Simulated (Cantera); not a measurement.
Charge: 1 mol SiO2, 0.49 mol CH4, 0.49 mol N2, 0.63 mol C, held at 0.100 bar.

These are equilibrium values from Cantera (NASA tables, ideal gas, pure condensed phases), not measurements of a reactor. Candidate condensed phases: C, C6H6, C7H8, C8H18, H2O, Si, SiC, SiO2, Si2N2O, Si3N4; 151 gas species. N2 is the only nitrogen source here; it is nearly inert below about 1500 K, so the nitride shown seldom forms there in practice. Mutual solubility and eutectic melting of coexisting phases are not modelled. The tables hold silica as quartz up to 1696 K and as liquid above; real silica turns to tridymite and cristobalite and melts near 1996 K. Gases not in the tables: Si2H6 and higher silanes. Equilibrium is a limit: real reactors are often held back by kinetics, nucleation or transport.

### Question
What share of the Si ends up in condensed phases as a function of T (K), at 1450, 1600, 1750, 1900, 2050, 2200, 2350, 2500?

### Answer
```tsv
T (K)	Si condensed (%)	as
1450	100.0	SiO2(β-quartz) + Si2N2O(s)
1600	99.7	SiO2(β-quartz) + Si2N2O(s)
1750	91.5	SiO2(condensed) + Si2N2O(s)
1900	23.9	Si2N2O(s)
2050	5.8	SiC(s)
2200	5.1	SiC(s)
2350	4.2	Si(l)
2500	0.0	-
```
